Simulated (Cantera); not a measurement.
# Dilute partial oxidation

An isothermal, constant-pressure homogeneous reactor starts with C₂H₆ : O₂ : N₂ = 0.018 : 0.009 : 1 (molar parts), at 1325 K and 1.00 bar.

Detailed kinetics in Cantera: GRI-Mech 3.0 (53 species, 325 reactions). GRI-Mech 3.0 stops at C3 and has no aromatics, soot or wall deposition, so with more carbon than oxygen in the feed, carbon stays in small species such as C2H2 where larger ones or solid carbon would form.

```csv
t (s),x C₂H₆,x O₂,x CH₂O,x HO₂,x CH₂CO,x H
1.00e-5,0.0175,0.00876,4.23e-9,9.89e-9,<1e-12,3.55e-8
3.83e-5,0.0175,0.00876,9.17e-8,4.36e-7,1.18e-10,5.00e-7
0.000147,0.0172,0.00873,9.48e-6,8.80e-6,1.88e-7,4.84e-6
0.000562,0.0137,0.00834,0.000153,1.42e-5,3.05e-5,1.01e-5
0.00215,0.00263,0.00501,0.000227,8.80e-6,0.000612,2.49e-5
0.00825,0.000102,0.000898,2.04e-5,4.14e-7,0.000290,9.40e-6
0.0316,2.24e-5,0.000272,3.50e-6,5.82e-8,7.27e-5,3.01e-6
0.121,6.15e-6,8.75e-5,7.27e-7,9.72e-9,1.59e-5,1.13e-6
0.464,1.75e-6,2.13e-5,1.40e-7,1.25e-9,2.86e-6,4.64e-7
1.78,8.05e-7,1.77e-6,1.21e-8,7.05e-11,4.35e-7,2.76e-7
6.81,7.36e-7,8.39e-10,1.34e-9,<1e-12,2.63e-7,2.62e-7
26.1,7.25e-7,<1e-12,1.33e-9,<1e-12,2.49e-7,2.65e-7
100,7.01e-7,<1e-12,1.25e-9,<1e-12,2.22e-7,2.73e-7
```
x: mole fraction; the columns are a selection and need not sum to one.

Equilibrium at this temperature and pressure: C₂H₆ 1.27e-7, O₂ <1e-12, CH₂O 3.07e-10, HO₂ <1e-12, CH₂CO 2.95e-9, H 3.26e-7 (gas phase only).
